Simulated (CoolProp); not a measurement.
A single-stage vapour-compression cycle with the fluid: evaporating at 238.15 K (dew point), condensing at 277.15 K (bubble point), superheat 2 K, subcooling 5 K, compressor efficiency 0.9, no pressure losses. The same conditions are run with several fluids, on thermodynamics alone (safety and materials aside).

Values from CoolProp's reference Helmholtz-energy equation of state of each fluid (R125: Lemmon 2005; vinyl chloride: Thol 2022; propane: Lemmon 2009; R115: Lemmon 2016; R1234yf: Lemmon 2022; R410A: Lemmon 2003). Blends and air are pseudo-pure fits.

```json
[
 {"fluid": "R125", "cooling COP": "4.64", "pressure ratio": "?", "discharge temperature (K)": "284.5", "refrigerating effect (kJ/kg)": "118", "volumetric capacity (kJ/m³)": "1390"},
 {"fluid": "vinyl chloride", "cooling COP": "4.93", "pressure ratio": "5.14", "discharge temperature (K)": "?", "refrigerating effect (kJ/kg)": "?", "volumetric capacity (kJ/m³)": "?"},
 {"fluid": "propane", "cooling COP": "4.86", "pressure ratio": "3.90", "discharge temperature (K)": "?", "refrigerating effect (kJ/kg)": "340", "volumetric capacity (kJ/m³)": "1080"},
 {"fluid": "R115", "cooling COP": "4.64", "pressure ratio": "4.10", "discharge temperature (K)": "277.2", "refrigerating effect (kJ/kg)": "?", "volumetric capacity (kJ/m³)": "908"},
 {"fluid": "R1234yf", "cooling COP": "4.79", "pressure ratio": "4.58", "discharge temperature (K)": "282.8", "refrigerating effect (kJ/kg)": "143", "volumetric capacity (kJ/m³)": "?"},
 {"fluid": "R410A", "cooling COP": "4.74", "pressure ratio": "4.16", "discharge temperature (K)": "306.9", "refrigerating effect (kJ/kg)": "211", "volumetric capacity (kJ/m³)": "1800"}
]
```

Q: Complete the blanks.

A: 
- R125, pressure ratio: 4.11
- vinyl chloride, discharge temperature (K): 322.6
- vinyl chloride, refrigerating effect (kJ/kg): 323
- vinyl chloride, volumetric capacity (kJ/m³): 399
- propane, discharge temperature (K): 292.9
- R115, refrigerating effect (kJ/kg): 91.7
- R1234yf, volumetric capacity (kJ/m³): 668
